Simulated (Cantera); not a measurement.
An adiabatic, constant-volume homogeneous reactor starts with C2H4 : O2 : N2 = 1 : 4.29 : 11.1 (molar parts), equivalence ratio 0.70, at 1223 K and 240000 Pa. Integrator tolerance rtol = 1e-08.

Cantera simulation using GRI-Mech 3.0 (53 species, 325 reactions); the numbers are that mechanism's predictions, not measurements. GRI-Mech 3.0 was tuned for natural gas; its chemistry of ethylene as a main component is partial and can be far from experiment. Above 3000 K some thermodynamic fits are extrapolated.

Q: What does this change do: pressure from 240000 Pa to 100000 Pa?

A: 
```csv
quantity,before,after
time of steepest temperature rise,0.245 ms,0.214 ms
temperature at 2.00 s,2990 K,2914 K
equilibrium temperature,2990 K,2914 K
x(C2H4) at 2.00 s,<1e-12 (gas-phase equilibrium <1e-12),<1e-12 (gas-phase equilibrium <1e-12)
x(O2) at 2.00 s,0.0740 (gas-phase equilibrium 0.0740),0.0759 (gas-phase equilibrium 0.0759)
x(CO2) at 2.00 s,0.0794 (gas-phase equilibrium 0.0794),0.0750 (gas-phase equilibrium 0.0750)
x(CH4) at 2.00 s,<1e-12 (gas-phase equilibrium <1e-12),<1e-12 (gas-phase equilibrium <1e-12)
x(CH2O) at 2.00 s,5.86e-10 (gas-phase equilibrium 5.86e-10),3.01e-10 (gas-phase equilibrium 3.01e-10)
x(CH2) at 2.00 s,<1e-12 (gas-phase equilibrium <1e-12),<1e-12 (gas-phase equilibrium <1e-12)
```

Q: What does this change do: initial temperature 1223 to 975 K?

A: 
```
quantity                                                              before                                      after
---------------------------------  -----------------------------------------  -----------------------------------------
time of steepest temperature rise                                   0.245 ms                                    0.225 s
temperature at 2.00 s                                                 2990 K                                     2923 K
equilibrium temperature                                               2990 K                                     2923 K
x(C2H4) at 2.00 s                      <1e-12 (gas-phase equilibrium <1e-12)      <1e-12 (gas-phase equilibrium <1e-12)
x(O2) at 2.00 s                        0.0740 (gas-phase equilibrium 0.0740)      0.0733 (gas-phase equilibrium 0.0733)
x(CO2) at 2.00 s                       0.0794 (gas-phase equilibrium 0.0794)      0.0884 (gas-phase equilibrium 0.0884)
x(CH4) at 2.00 s                       <1e-12 (gas-phase equilibrium <1e-12)      <1e-12 (gas-phase equilibrium <1e-12)
x(CH2O) at 2.00 s                  5.86e-10 (gas-phase equilibrium 5.86e-10)  4.29e-10 (gas-phase equilibrium 4.29e-10)
x(CH2) at 2.00 s                       <1e-12 (gas-phase equilibrium <1e-12)      <1e-12 (gas-phase equilibrium <1e-12)
```
Below about 1000 K GRI-Mech 3.0 lacks low-temperature oxidation paths.
